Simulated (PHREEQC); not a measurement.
**Hard or scaling water: speciation**

Dissolve 0.18 mol SrCl2, 0.0077 mol Na2SO4 and 0.074 mol (NH4)2SO4 per kg of water at 25 °C. Closed to the air; pH follows from the charge balance.

Model: ion-association model, wateq4f.dat, run in PHREEQC.

- pH = 5.29
- ionic strength = 0.613 mol/kgw
- activity of water = 0.987

```tsv
species	molality	activity	log γ
Cl-	0.360	0.227	-0.201
Sr+2	0.143	0.0356	-0.605
NH4+	0.136	0.101	-0.130
SrSO4	0.0369	0.0425	0.061
SO4-2	0.0324	0.00613	-0.723
Na+	0.0149	0.0105	-0.151
NH4SO4-	0.0119	0.00796	-0.175
NaSO4-	0.000476	0.000324	-0.167
NH3	1.13e-5	1.13e-5	0.000
H+	6.70e-6	5.07e-6	-0.120
HSO4-	4.63e-6	3.02e-6	-0.185
OH-	3.16e-9	1.95e-9	-0.210
```

This is a speciation only: nothing precipitates in the calculation. Examples of supersaturated solids here: Celestite. Others may be too. Complexes and solids missing from the database can't appear.
